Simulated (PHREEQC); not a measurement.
Na2SO4 is added in steps, without added water, to 1 kg of water holding 120 mmol/kgw NiCl2, 0.13 mmol/kgw H3BO3 and 3.1 mmol/kgw FeSO4, at 65 °C. No oxygen is let in. CO2 from the air is kept out. The run lets Ni(OH)2, Ni4(OH)6SO4, Halite, Mirabilite, Melanterite, Morenosite precipitate or redissolve, and no other solid.

Base run: PHREEQC, ion-association model, wateq4f.dat. Each further column changes one thing. The table gives NiSO4 (mol/kgw).

```tsv
Na2SO4 added (mol)	base	H3BO3 left out	0.013 mol/kgw NaI added	0.0073 mol/kgw HBr added	no solid may form
0	0.00178	0.00178	0.00175	0.00149	0.00178
0.054	0.0265	0.0265	0.0262	0.0246	0.0265
0.126	0.0458	0.0458	0.0455	0.0442	0.0458
0.18	0.0549	0.0549	0.0546	0.0536	0.0549
0.234	0.0616	0.0616	0.0614	0.0606	0.0616
0.306	0.0686	0.0686	0.0684	0.0677	0.0686
0.36	0.0729	0.0729	0.0728	0.0721	0.0729
```

The ionic strength passes 0.7 mol/kgw, the rough limit of the ion-association models, in part of: base; H3BO3 left out; 0.013 mol/kgw NaI added; 0.0073 mol/kgw HBr added; no solid may form. Away from 25 °C the constants follow the database's enthalpies or fits; those with neither stay at their 25 °C values.
